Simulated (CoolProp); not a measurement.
The fluid at 301.21 K and 0.0597 MPa is throttled through a valve to 0.0327 MPa with no heat exchange. The same conditions are run with several fluids, on thermodynamics alone (safety and materials aside).

Computed with CoolProp (reference Helmholtz-energy equation of state of each fluid (R245fa: Akasaka 2015; R507A: Lemmon 2003; ethylene: Smukala 2000; propyne: Polt 1992; R1234ze(Z): Akasaka 2019)). The equations of Platzer and Polt are older, rougher fits. Blends and air are pseudo-pure fits.

Q: Rank R245fa, R507A, ethylene, propyne, R1234ze(Z) by temperature change (K), highest first.

A: ethylene (-0.3), R507A (-0.4), propyne (-0.6), R245fa (-0.8), R1234ze(Z) (-1.0)

| fluid | final density (kg/m³) |
|---|---|
| R245fa | 1.77 |
| R507A | 1.30 |
| ethylene | 0.367 |
| propyne | 0.527 |
| R1234ze(Z) | 1.51 |
